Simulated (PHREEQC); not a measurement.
**Reverse-osmosis reject: an equilibrium model**

Model water analysis in mg/L, 25 °C, pH 7.28, pe 2.8:

| constituent | mg/L |
|---|---|
| Na | 506 |
| K | 71.9 |
| Ca | 30.3 |
| Mg | 13.8 |
| Cl | 79.9 |
| S(6) as SO4 | 818 |
| Alkalinity as HCO3 | 437 |
| Si as SiO2 | 0.756 |
| B | 3.16 |
| Zn | 3.77 |
| Sr | 0.438 |
| Mn(2) | 45.6 |
| Li | 0.702 |

Valence states are taken as typed.

Computed with PHREEQC (ion-association model, phreeqc.dat).

Give the saturation index SI = log(IAP/K) of Zn(OH)2(e) (Zn(OH)2), Pyrochroite (Mn(OH)2), Rhodochrosite (MnCO3), Chalcedony (SiO2), SiO2(a) (SiO2), before anything precipitates. Which could form?

Zn(OH)2(e) -1.88; Pyrochroite -4.27; Rhodochrosite +2.20; Chalcedony -1.35; SiO2(a) -2.18. Supersaturated: Rhodochrosite. (pH 7.28.)

The database's zinc carbonate complexes are estimates, stronger than later reviews accept.
